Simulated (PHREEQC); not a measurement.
Part of a PHREEQC output (Pitzer model, pitzer.dat) (species under 1e-09 mol/kgw left out):

```
Initial solution 1.

-----------------------------Solution composition------------------------------

	Elements           Molality       Moles

	Ba                2.000e-05   2.000e-05
	Ca                7.870e-03   7.870e-03
	Cl                3.240e-02   3.240e-02
	K                 8.970e-04   8.970e-04
	Mg                9.970e-03   9.970e-03
	Na                5.600e-02   5.600e-02
	S(6)              4.010e-02   4.010e-02

----------------------------Description of solution----------------------------

                                       pH  =   2.060
                                       pe  =   4.000
    Specific Conductance (µS/cm,  25°C)  = 12556
                        Density (g/cm³)  =   1.00287
                               Volume (L)  =   1.00402
                        Activity of water  =   0.998
                 Ionic strength (mol/kgw)  =   1.538e-01
                       Mass of water (kg)  =   1.000e+00
                 Total alkalinity (eq/kg)  =  -2.010e-02
                       Temperature (°C)  =  25.00
                  Electrical balance (eq)  =   1.183e-04
 Percent error, 100*(Cat-|An|)/(Cat+|An|)  =   0.06
                               Iterations  =  11
                         Gamma iterations  =   4
                      Osmotic coefficient  =   0.83501
                         Density of water  =   0.99704
                                  Total H  = 1.110325e+02
                                  Total O  = 5.566662e+01

----------------------------Distribution of species----------------------------

                                                    MacInnes  MacInnes
                                MacInnes       Log       Log       Log    mole V
   Species          Molality    Activity  Molality  Activity     Gamma  cm³/mol

   H+              1.170e-02   8.710e-03    -1.932    -2.060    -0.128      0.00
   H2O             5.551e+01   9.976e-01     1.744    -0.001     0.000     18.07
Ba            2.000e-05
   Ba+2            2.000e-05   5.340e-06    -4.699    -5.272    -0.573    -11.84
Ca            7.870e-03
   Ca+2            7.870e-03   1.875e-03    -2.104    -2.727    -0.623    -17.30
Cl            3.240e-02
   Cl-             3.240e-02   2.386e-02    -1.489    -1.622    -0.133     18.41
K             8.970e-04
   K+              8.970e-04   6.684e-04    -3.047    -3.175    -0.128      9.30
Mg            9.970e-03
   Mg+2            9.970e-03   2.774e-03    -2.001    -2.557    -0.556    -21.01
Na            5.600e-02
   Na+             5.600e-02   4.255e-02    -1.252    -1.371    -0.119     -1.00
S(6)          4.010e-02
   SO4-2           3.170e-02   7.595e-03    -1.499    -2.119    -0.621     16.22
   HSO4-           8.397e-03   6.302e-03    -2.076    -2.201    -0.125     40.60

------------------------------Saturation indices-------------------------------

  Phase               SI** log IAP   log K(298 K,   1 atm)

  Arcanite         -6.59     -8.47   -1.88  K2SO4
  Barite            2.45     -7.39   -9.84  BaSO4
  Bischofite      -10.40     -5.81    4.59  MgCl2:6H2O
  Brucite         -15.55    -26.43  -10.88  Mg(OH)2
  Carnallite      -15.03    -10.61    4.42  KMgCl3:6H2O
  Epsomite         -2.84     -4.68   -1.85  MgSO4:7H2O
  Glaserite       -11.33    -15.13   -3.80  NaK3(SO4)2
  Glauberite       -4.36     -9.71   -5.35  Na2Ca(SO4)2
  Goergeyite       -3.33    -32.70  -29.37  K2Ca5(SO4)6H2O
  Gypsum           -0.25     -4.85   -4.60  CaSO4:2H2O
  H2O(g)           -1.50     -0.00    1.50  H2O
  Halite           -4.58     -2.99    1.58  NaCl
  Hexahydrite      -3.11     -4.68   -1.57  MgSO4:6H2O
  Kainite          -9.28     -9.48   -0.19  KMgClSO4:3H2O
  Kieserite        -4.41     -4.68   -0.27  MgSO4:H2O
  Leonhardite      -3.79     -4.68   -0.89  MgSO4:4H2O
  Leonite          -9.17    -13.15   -3.98  K2Mg(SO4)2:4H2O
  MgCl2_2H2O      -20.36     -5.80   14.56  MgCl2:2H2O
  MgCl2_4H2O      -12.78     -5.81    6.98  MgCl2:4H2O
  Mirabilite       -3.63     -4.87   -1.24  Na2SO4:10H2O
  Misenite        -41.79    -52.60  -10.81  K8H6(SO4)7
  Pentahydrite     -3.40     -4.68   -1.28  MgSO4:5H2O
  Polyhalite       -9.10    -22.84  -13.74  K2MgCa2(SO4)4:2H2O
  Portlandite     -21.41    -26.60   -5.19  Ca(OH)2
  Schoenite        -8.82    -13.15   -4.33  K2Mg(SO4)2:6H2O
  Sylvite          -5.70     -4.80    0.90  KCl
  Syngenite        -6.89    -13.32   -6.43  K2Ca(SO4)2:H2O
  Thenardite       -4.56     -4.86   -0.30  Na2SO4

**For a gas, SI = log10(fugacity). Fugacity = pressure * phi / 1 atm.
  For ideal gases, phi = 1.
```

Task: What share of the S does its main species hold, and what mean charge does dissolved S carry?

Result: SO4-2 holds 79 % of the S; over all its species the charge per S is -1.79.

Precipitation was switched off in this run. Saturation is exceeded, for instance for Barite; the values hold only as long as no solid forms. Rows of some solids may be left out of the saturation table. The pe isn't typed and stays at its default of 4, so the indices of metals, sulfur and redox gases mean little.
